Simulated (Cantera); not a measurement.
**Equilibrium for abatement and gas-phase synthesis: SF₆ + H₂O + N₂ + SO₂**

A closed system holds: 1 mol SF₆, 0.046 mol H₂O, 42 mol N₂, 0.16 mol SO₂, held at 17000 Pa.

Cantera equilibrium calculation (NASA polynomials, part measured and part estimated; ideal gas, pure solids and liquids). Candidate condensed phases: H₂O, H₂SO₄, S; 62 gas species. The tables' values for SOF₂, SF₃, S₂F₂ (SSF₂), SF₅ are old estimates; treat these amounts as uncertain. Gases not in the tables: S₃ to S₇. The numbers say what is thermodynamically allowed, not how fast it happens.

| T (K) | log p N₂ | log p F | log p SF₆ | log p SF₄ | log p SF₂ | log p SOF₂ | log p SO₂F₂ | log p SF |
|---|---|---|---|---|---|---|---|---|
| 1173 | -0.78 | -4.64 | -2.49 | -3.26 | -7.32 | -4.03 | -3.17 | <-12 |
| 1273 | -0.78 | -3.61 | -2.50 | -3.19 | -7.13 | -4.00 | -3.18 | -12.62 |
| 1373 | -0.79 | -2.85 | -2.59 | -2.93 | -6.52 | -3.76 | -3.21 | -11.59 |
| 1473 | -0.79 | -2.37 | -2.92 | -2.63 | -5.58 | -3.38 | -3.32 | -10.11 |
| 1573 | -0.80 | -2.16 | -3.80 | -2.53 | -4.49 | -3.04 | -3.66 | -8.35 |
| 1673 | -0.80 | -2.08 | -4.95 | -2.62 | -3.51 | -2.92 | -4.34 | -6.66 |
| 1773 | -0.81 | -1.98 | -6.14 | -2.92 | -2.91 | -2.92 | -4.90 | -5.46 |
| 1873 | -0.82 | -1.91 | -7.52 | -3.48 | -2.64 | -3.01 | -5.30 | -4.65 |
| 1973 | -0.82 | -1.87 | -9.02 | -4.19 | -2.55 | -3.24 | -5.79 | -4.04 |
| 2073 | -0.82 | -1.84 | -10.48 | -4.92 | -2.56 | -3.57 | -6.42 | -3.57 |
| 2173 | -0.82 | -1.80 | -11.87 | -5.67 | -2.66 | -3.98 | -7.09 | -3.25 |
log p: log10 of the partial pressure in bar; nothing condenses.

From 1173 K to 2173 K nothing is condensed.
